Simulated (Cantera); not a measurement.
What does this Cantera script print?

```python
import numpy as np
import cantera as ct

gas_names = """
    C CH CH2 CH3 CH2OH CH3O CH4 CH3OH CN CO CO2 COOH C2 C2H CHCO,ketyl C2H2,acetylene C2H2,vinylidene
    CH2CO,ketene C2H3,vinyl CH3CN CH3CO,acetyl C2H4 C2H4O,ethylen CH3CHO,ethanal CH3COOH (HCOOH)2 C2H5
    C2H6 CH3OCH3 C2H5OH CCN CNC C2N2 C2O C3 C3H3,propargyl C3H4,allene C3H4,propyne C3H4,cyclo-
    C3H5,allyl C3H6,propylene C3H6,cyclo- C3H6O C3H7,n-propyl C3H7,i-propyl C3H8 C3H8O,1propanol
    C3H8O,2propanol C3O2 C4 C4H2 C4H4,1,3-cyclo- C4H6,butadiene C4H6,2-butyne C4H6,cyclo- C4H8,1-butene
    C4H8,cis2-buten C4H8,tr2-butene C4H8,isobutene C4H8,cyclo- (CH3COOH)2 C4H9,n-butyl C4H9,i-butyl
    C4H9,s-butyl C4H9,t-butyl C4H10,isobutane C4H10,n-butane C4N2 C5 C5H6,1,3cyclo- C5H8,cyclo-
    C5H10,1-pentene C5H10,cyclo- C5H11,pentyl C5H11,t-pentyl C5H12,n-pentane C5H12,i-pentane
    CH3C(CH3)2CH3 C6H2 C6H5,phenyl C6H5O,phenoxy C6H6 C6H5OH,phenol C6H10,cyclo- C6H12,1-hexene
    C6H12,cyclo- C6H13,n-hexyl C7H7,benzyl C7H8 C7H8O,cresol C7H14,1-heptene C7H15,n-heptyl
    C7H16,n-heptane C8H8,styrene C8H10,ethylbenz C8H16,1-octene C8H17,n-octyl C8H18,isooctane
    C8H18,n-octane C9H19,n-nonyl C10H8,naphthale C10H21,n-decyl C12H9,o-bipheny C12H10,bipheny H HCN HCO
    HCCN HNC HNCO HNO HNO2 HNO3 HO2 H2 HCHO,formaldehy HCOOH H2O H2O2 N NCO NH NH2 NH3 NH2OH NO NO2 NO3
    N2 N2H2 N2H4 N2O O OH O2 O3
""".split()
cond_names = """
    C(gr) C6H6(L) C7H8(L) C8H18(L),n-octa H2O(s) H2O(L)
""".split()


def load(file, names, dense=False):
    # The tables refer to 1 bar. Condensed volumes are neglected.
    table = {s.name: s for s in ct.Species.list_from_file(file)}
    out = []
    for n in names:
        d = dict(table[n].input_data)
        d["thermo"] = dict(d["thermo"], **{"reference-pressure": 1e5})
        if dense:
            d["equation-of-state"] = {"model": "constant-volume", "density": "1e6 g/cm^3"}
        out.append(ct.Species.from_dict(d))
    return out


gas = ct.Solution(thermo="ideal-gas", species=load("nasa_gas.yaml", gas_names))
cond = {s.name: ct.Solution(thermo="fixed-stoichiometry", species=[s], name=s.name)
        for s in load("nasa_condensed.yaml", cond_names, dense=True)}
atoms = {
    'C': {'C': 1},
    'H2O': {'H': 2, 'O': 1},
    'H2': {'H': 2},
    'NH3': {'N': 1, 'H': 3},
}
top_T = {'C(gr)': 4500}  # K; cautious upper limits of use, not melting points


def equilibrate(T, P, feed):
    n = {}
    for name, mol in feed.items():
        for a, k in atoms[name].items():
            n[a] = n.get(a, 0.0) + k * mol
    gas.TPX = T, P, n
    mass = sum(n.values()) * gas.mean_molecular_weight
    gas.equilibrate("TP")
    valid = [c for c in cond.values() if c.min_temp <= T <= top_T.get(c.name, c.max_temp)]
    mix = ct.Mixture([(gas, mass / gas.mean_molecular_weight)] + [(c, 0.0) for c in valid])
    mix.T, mix.P = T, P
    mix.equilibrate("TP", solver="vcs", rtol=1e-11, max_steps=5000)
    return mix


results = []
feed = {'C': 1, 'H2O': 1.8, 'H2': 92, 'NH3': 1.7}  # mol
P = 1000  # Pa
for T in [1900, 2050, 2200, 2350, 2500, 2650, 2800, 2950]:
    mix = equilibrate(T, P, feed)
    results.append((T, P, feed, dict(zip(mix.species_names, mix.species_moles))))

top = {s: max(r[3][s] / sum(r[3][g] for g in gas_names) for r in results) for s in gas_names}
cols = sorted((s for s in top if top[s] > 1e-06), key=lambda s: -top[s])[:8]
seen = [c for c in cond_names if any(r[3].get(c, 0) > 1e-12 for r in results)]
print("log10 of partial pressures in bar; condensed amounts in mol")
print(f"{'T/K':>10s}" + "".join(f"{s[:9]:>10s}" for s in cols + seen))
for T, P, feed, n in results:
    ng = sum(n[g] for g in gas_names)
    print(f"{T:10.4g}" + "".join(f"{np.log10(max(n[s] / ng * P / 1e5, 1e-99)):10.3f}" for s in cols)
          + "".join(f"{n.get(c, 0):10.4g}" for c in seen))
```

It prints:

```
log10 of partial pressures in bar; condensed amounts in mol
       T/K        H2         H        CO        N2       H2O         O        OH       CO2
      1900    -2.015    -4.108    -3.995    -4.064    -4.092    -9.487    -7.270    -6.696
      2050    -2.022    -3.655    -3.998    -4.068    -4.096    -8.466    -6.691    -6.750
      2200    -2.036    -3.267    -4.005    -4.075    -4.106    -7.580    -6.192    -6.797
      2350    -2.066    -2.937    -4.019    -4.089    -4.127    -6.802    -5.761    -6.840
      2500    -2.121    -2.660    -4.043    -4.113    -4.170    -6.114    -5.393    -6.885
      2650    -2.214    -2.436    -4.081    -4.151    -4.259    -5.509    -5.094    -6.946
      2800    -2.358    -2.266    -4.131    -4.201    -4.438    -5.007    -4.897    -7.054
      2950    -2.561    -2.150    -4.184    -4.255    -4.779    -4.663    -4.864    -7.266
```

Equilibrium computed with Cantera from the NASA thermochemical tables; the gas is ideal and each condensed phase is pure.
